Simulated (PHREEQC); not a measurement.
Part of a PHREEQC output (ion-association model, wateq4f.dat) (species under 1e-09 mol/kgw left out):

```
Initial solution 1.

-----------------------------Solution composition------------------------------

	Elements           Molality       Moles

	Br                4.600e-04   4.600e-04
	F                 7.000e-04   7.000e-04
	K                 4.600e-04   4.600e-04
	Na                6.635e-02   6.635e-02
	P                 3.300e-02   3.300e-02

----------------------------Description of solution----------------------------

                                       pH  =   8.794      Charge balance
                                       pe  =   4.000
                        Activity of water  =   0.998
                 Ionic strength (mol/kgw)  =   9.648e-02
                       Mass of water (kg)  =   1.000e+00
                 Total alkalinity (eq/kg)  =   3.265e-02
                       Temperature (°C)  =  25.00
                  Electrical balance (eq)  =  -1.135e-15
 Percent error, 100*(Cat-|An|)/(Cat+|An|)  =  -0.00
                               Iterations  =  10
                                  Total H  = 1.110458e+02
                                  Total O  = 5.563822e+01

----------------------------Distribution of species----------------------------

                                               Log       Log       Log    mole V
   Species          Molality    Activity  Molality  Activity     Gamma  cm³/mol

   OH-             8.138e-06   6.220e-06    -5.089    -5.206    -0.117     (0)
   H+              1.943e-09   1.607e-09    -8.711    -8.794    -0.083      0.00
   H2O             5.551e+01   9.983e-01     1.744    -0.001     0.000     18.07
Br            4.600e-04
   Br-             4.600e-04   3.603e-04    -3.337    -3.443    -0.106     (0)
F             7.000e-04
   F-              6.850e-04   5.236e-04    -3.164    -3.281    -0.117     (0)
   NaF             1.500e-05   1.533e-05    -4.824    -4.814     0.010     (0)
   HF              1.234e-09   1.262e-09    -8.909    -8.899     0.010     (0)
K             4.600e-04
   K+              4.499e-04   3.450e-04    -3.347    -3.462    -0.115     (0)
   KHPO4-          1.007e-05   7.959e-06    -4.997    -5.099    -0.102     (0)
Na            6.635e-02
   Na+             6.485e-02   5.089e-02    -1.188    -1.293    -0.105     (0)
   NaHPO4-         1.485e-03   1.174e-03    -2.828    -2.930    -0.102     (0)
   NaF             1.500e-05   1.533e-05    -4.824    -4.814     0.010     (0)
P             3.300e-02
   HPO4-2          3.109e-02   1.183e-02    -1.507    -1.927    -0.420     (0)
   NaHPO4-         1.485e-03   1.174e-03    -2.828    -2.930    -0.102     (0)
   H2PO4-          3.873e-04   3.061e-04    -3.412    -3.514    -0.102     (0)
   PO4-3           2.919e-05   3.319e-06    -4.535    -5.479    -0.944     (0)
   KHPO4-          1.007e-05   7.959e-06    -4.997    -5.099    -0.102     (0)

------------------------------Saturation indices-------------------------------

  Phase               SI** log IAP   log K(298 K,   1 atm)

  H2(g)           -25.59    -28.74   -3.15  H2
  H2O(g)           -1.51     -0.00    1.51  H2O
  O2(g)           -32.01    -34.91   -2.89  O2

**For a gas, SI = log10(fugacity). Fugacity = pressure * phi / 1 atm.
  For ideal gases, phi = 1.
```

What share of the Na does its main species hold, and what mean charge does dissolved Na carry?

Na+ holds 98 % of the Na; over all its species the charge per Na is 0.96.

Precipitation was switched off in this run. H3PO4, which wateq4f.dat lacks, is added to it with the constant of phreeqc.dat. Rows of some solids may be left out of the saturation table. The pe isn't typed and stays at its default of 4, so the indices of metals, sulfur and redox gases mean little.
